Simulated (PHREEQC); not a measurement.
PHREEQC input (ion-association model, phreeqc.dat):

```
SOLUTION 1
  temp 20
  units mol/kgw
  pH 7 charge
  S(6) 0.0022
  Fe(2) 0.002
  Cl 0.00198
  Zn 0.00099
END
```

Output (species under 1e-10 mol/kgw left out):

```
Initial solution 1.

-----------------------------Solution composition------------------------------

	Elements           Molality       Moles

	Cl                1.980e-03   1.980e-03
	Fe(2)             2.000e-03   2.000e-03
	S(6)              2.200e-03   2.200e-03
	Zn                9.900e-04   9.900e-04

----------------------------Description of solution----------------------------

                                       pH  =   3.481      Charge balance
                                       pe  =   4.000
    Specific Conductance (µS/cm,  20°C)  = 668
                        Density (g/cm³)  =   0.99865
                               Volume (L)  =   1.00181
                        Activity of water  =   1.000
                 Ionic strength (mol/kgw)  =   9.950e-03
                       Mass of water (kg)  =   1.000e+00
                 Total alkalinity (eq/kg)  =  -4.000e-04
                       Temperature (°C)  =  20.00
                  Electrical balance (eq)  =   4.471e-15
 Percent error, 100*(Cat-|An|)/(Cat+|An|)  =   0.00
                               Iterations  =   7
                                  Total H  = 1.110128e+02
                                  Total O  = 5.551502e+01

----------------------------Distribution of species----------------------------

                                               Log       Log       Log    mole V
   Species          Molality    Activity  Molality  Activity     Gamma  cm³/mol

   H+              3.614e-04   3.304e-04    -3.442    -3.481    -0.039      0.00
   H2O             5.551e+01   9.999e-01     1.744    -0.000     0.000     18.05
Cl            1.980e-03
   Cl-             1.974e-03   1.780e-03    -2.705    -2.750    -0.045     17.97
   FeCl+           3.259e-06   2.943e-06    -5.487    -5.531    -0.044     (0)
   ZnCl+           2.378e-06   2.145e-06    -5.624    -5.668    -0.045    -19.17
   ZnCl2           3.910e-09   3.919e-09    -8.408    -8.407     0.001    112.53
Fe(2)         2.000e-03
   Fe+2            1.766e-03   1.197e-03    -2.753    -2.922    -0.169    -22.27
   FeSO4           2.304e-04   2.310e-04    -3.637    -3.636     0.001     24.60
   FeCl+           3.259e-06   2.943e-06    -5.487    -5.531    -0.044     (0)
   FeHSO4+         5.479e-07   4.947e-07    -6.261    -6.306    -0.044     (0)
   FeOH+           8.660e-10   7.837e-10    -9.062    -9.106    -0.043     (0)
S(6)          2.200e-03
   SO4-2           1.776e-03   1.190e-03    -2.750    -2.924    -0.174     14.04
   FeSO4           2.304e-04   2.310e-04    -3.637    -3.636     0.001     24.60
   ZnSO4           1.500e-04   1.504e-04    -3.824    -3.823     0.001     22.58
   HSO4-           3.806e-05   3.436e-05    -4.420    -4.464    -0.044     39.97
   Zn(SO4)2-2      2.276e-06   1.513e-06    -5.643    -5.820    -0.177    -17.34
   FeHSO4+         5.479e-07   4.947e-07    -6.261    -6.306    -0.044     (0)
Zn            9.900e-04
   Zn+2            8.353e-04   5.603e-04    -3.078    -3.252    -0.173    -24.81
   ZnSO4           1.500e-04   1.504e-04    -3.824    -3.823     0.001     22.58
   ZnCl+           2.378e-06   2.145e-06    -5.624    -5.668    -0.045    -19.17
   Zn(SO4)2-2      2.276e-06   1.513e-06    -5.643    -5.820    -0.177    -17.34
   ZnCl2           3.910e-09   3.919e-09    -8.408    -8.407     0.001    112.53
   ZnOH+           1.400e-09   1.264e-09    -8.854    -8.898    -0.044     (0)

------------------------------Saturation indices-------------------------------

  Phase               SI** log IAP   log K(293 K,   1 atm)

  H2(g)           -15.00    -18.09   -3.09  H2
  H2O(g)           -1.63     -0.00    1.63  H2O
  Melanterite      -3.57     -5.85   -2.27  FeSO4:7H2O
  O2(g)           -54.99    -57.84   -2.85  O2
  Zn(OH)2(e)       -7.79      3.71   11.50  Zn(OH)2

**For a gas, SI = log10(fugacity). Fugacity = pressure * phi / 1 atm.
  For ideal gases, phi = 1.
```

No solid was allowed to form. Complexes and solids missing from the database can't appear. Rows of some solids may be left out of the saturation table. The pe isn't typed and stays at its default of 4, so the indices of metals, sulfur and redox gases mean little.
